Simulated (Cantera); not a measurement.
What does this Cantera script print?

```python
import numpy as np
import cantera as ct

gas_names = """
    C CCL CCL2 CCL3 CCL4 CH CHCL CHCL3 CH2 CH2CL2 CH3 CH3CL CH4 C2 C2CL2 C2CL4 C2CL6 C2H C2HCL
    C2H2,acetylene C2H2,vinylidene C2H3,vinyl C2H4 C2H5 C2H6 C3 C3H3,propargyl C3H4,allene C3H4,propyne
    C3H4,cyclo- C3H5,allyl C3H6,propylene C3H6,cyclo- C3H7,n-propyl C3H7,i-propyl C3H8 C4 C4H2
    C4H4,1,3-cyclo- C4H6,butadiene C4H6,2-butyne C4H6,cyclo- C4H8,1-butene C4H8,cis2-buten
    C4H8,tr2-butene C4H8,isobutene C4H8,cyclo- C4H9,n-butyl C4H9,i-butyl C4H9,s-butyl C4H9,t-butyl
    C4H10,isobutane C4H10,n-butane C5 C5H6,1,3cyclo- C5H8,cyclo- C5H10,1-pentene C5H10,cyclo-
    C5H11,pentyl C5H11,t-pentyl C5H12,n-pentane C5H12,i-pentane CH3C(CH3)2CH3 C6H2 C6H5,phenyl C6H6
    C6H10,cyclo- C6H12,1-hexene C6H12,cyclo- C6H13,n-hexyl C7H7,benzyl C7H8 C7H14,1-heptene
    C7H15,n-heptyl C7H16,n-heptane C8H8,styrene C8H10,ethylbenz C8H16,1-octene C8H17,n-octyl
    C8H18,isooctane C8H18,n-octane C9H19,n-nonyl C10H8,naphthale C10H21,n-decyl C12H9,o-bipheny
    C12H10,bipheny CL CL2 H HCL H2 Si SiC SiC2 SiC4H12 SiCL SiCL2 SiCL3 SiCL4 SiH SiHCL3 SiH2 SiH2CL2
    SiH3 SiH3CL SiH4 Si2 Si2C Si3
""".split()
cond_names = """
    C(gr) C6H6(L) C7H8(L) C8H18(L),n-octa Si(cr) Si(L) SiC(b)
""".split()


def load(file, names, dense=False):
    # The tables refer to 1 bar. Condensed volumes are neglected.
    table = {s.name: s for s in ct.Species.list_from_file(file)}
    out = []
    for n in names:
        d = dict(table[n].input_data)
        d["thermo"] = dict(d["thermo"], **{"reference-pressure": 1e5})
        if dense:
            d["equation-of-state"] = {"model": "constant-volume", "density": "1e6 g/cm^3"}
        out.append(ct.Species.from_dict(d))
    return out


gas = ct.Solution(thermo="ideal-gas", species=load("nasa_gas.yaml", gas_names))
cond = {s.name: ct.Solution(thermo="fixed-stoichiometry", species=[s], name=s.name)
        for s in load("nasa_condensed.yaml", cond_names, dense=True)}
atoms = {
    '(CH3)2SiCl2': {'C': 2, 'H': 6, 'Si': 1, 'CL': 2},
    'C2H2': {'C': 2, 'H': 2},
    'H2': {'H': 2},
}
top_T = {'C(gr)': 4500, 'SiC(b)': 3050}  # K; cautious upper limits of use, not melting points


def equilibrate(T, P, feed):
    n = {}
    for name, mol in feed.items():
        for a, k in atoms[name].items():
            n[a] = n.get(a, 0.0) + k * mol
    gas.TPX = T, P, n
    mass = sum(n.values()) * gas.mean_molecular_weight
    gas.equilibrate("TP")
    valid = [c for c in cond.values() if c.min_temp <= T <= top_T.get(c.name, c.max_temp)]
    mix = ct.Mixture([(gas, mass / gas.mean_molecular_weight)] + [(c, 0.0) for c in valid])
    mix.T, mix.P = T, P
    mix.equilibrate("TP", solver="vcs", rtol=1e-11, max_steps=5000)
    return mix


results = []
feed = {'(CH3)2SiCl2': 1, 'C2H2': 0.008, 'H2': 1900}  # mol
P = 2000  # Pa
for T in [1575, 1650, 1725, 1800, 1875, 1950, 2025, 2100, 2175, 2250, 2325, 2400, 2475]:
    mix = equilibrate(T, P, feed)
    results.append((T, P, feed, dict(zip(mix.species_names, mix.species_moles))))

top = {s: max(r[3][s] / sum(r[3][g] for g in gas_names) for r in results) for s in gas_names}
cols = sorted((s for s in top if top[s] > 1e-05), key=lambda s: -top[s])[:8]
seen = [c for c in cond_names if any(r[3].get(c, 0) > 1e-12 for r in results)]
print("log10 of partial pressures in bar; condensed amounts in mol")
print(f"{'T/K':>10s}" + "".join(f"{s[:9]:>10s}" for s in cols + seen))
for T, P, feed, n in results:
    ng = sum(n[g] for g in gas_names)
    print(f"{T:10.4g}" + "".join(f"{np.log10(max(n[s] / ng * P / 1e5, 1e-99)):10.3f}" for s in cols)
          + "".join(f"{n.get(c, 0):10.4g}" for c in seen))
```

Result:

```
log10 of partial pressures in bar; condensed amounts in mol
       T/K        H2         H       HCL C2H2,acet        Si        CL       CH4       SiH     C(gr)    SiC(b)
      1575    -1.700    -5.231    -4.678    -6.375    -9.257    -8.309    -6.139    -9.729    0.8663    0.9998
      1650    -1.700    -4.892    -4.678    -6.041    -8.478    -7.976    -6.276    -9.066    0.7919    0.9993
      1725    -1.700    -4.581    -4.678    -5.736    -7.767    -7.671    -6.401    -8.462    0.6292    0.9973
      1800    -1.701    -4.296    -4.679    -5.457    -7.116    -7.391    -6.515    -7.910    0.3288    0.9897
      1875    -1.702    -4.034    -4.680    -5.267    -6.485    -7.134    -6.654    -7.369         0    0.9592
      1950    -1.703    -3.792    -4.682    -5.216    -5.841    -6.897    -6.844    -6.809         0    0.8285
      2025    -1.706    -3.568    -4.686    -5.087    -5.287    -6.678    -6.981    -6.334         0    0.3963
      2100    -1.709    -3.361    -4.690    -4.996    -5.053    -6.475    -7.123    -6.173         0         0
      2175    -1.715    -3.169    -4.697    -4.995    -5.037    -6.288    -7.301    -6.227         0         0
      2250    -1.723    -2.991    -4.706    -4.998    -5.029    -6.114    -7.471    -6.286         0         0
      2325    -1.734    -2.825    -4.719    -5.003    -5.028    -5.955    -7.637    -6.349         0         0
      2400    -1.749    -2.673    -4.737    -5.011    -5.030    -5.808    -7.800    -6.414         0         0
      2475    -1.769    -2.532    -4.761    -5.022    -5.035    -5.674    -7.965    -6.481         0         0
```

These are equilibrium values from Cantera (NASA tables, ideal gas, pure condensed phases), not measurements of a reactor. The feed counts by its element totals alone. Gases not in the tables: Si2H6 and higher silanes.
